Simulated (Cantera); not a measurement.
Feed: 1 mol acetone, 0.4 mol NH₃, 16 mol H₂, held at 998.15 K and 7.50 Torr.

Equilibrium computed with Cantera from the NASA thermochemical tables; the gas is ideal and each condensed phase is pure. The feed counts by its element totals alone. Kinetics and transport are ignored.

| species | before | after |
|---|---|---|
| H₂ | 0.941 | 0.782 |
| H | 2.10e-8 | 0.157 |
| CO | 0.0479 | 0.0443 |
| C₂H₂ (acetylene) | 1.02e-9 | 0.00605 |
| HNC | <1e-9 | 0.000444 |
| C₂H | <1e-9 | 7.36e-5 |
| CN | <1e-9 | 4.31e-5 |
| C₄H₂ | <1e-9 | 1.93e-5 |
| H₂O | 0.000184 | 1.03e-8 |
| C₃ | <1e-9 | 1.44e-5 |
| C(graphite), mol | 1.99 | 1.62 |
Gas species are given as mole fractions.

**Question.** What was changed between the two runs?
(A) temperature from 998.15 K to 2123 K
(B) NH₃ from 0.4 to 1.3 mol
(C) temperature from 998.15 K to 2423 K
(D) acetone replaced by CO

**Answer.** C, temperature from 998.15 K to 2423 K
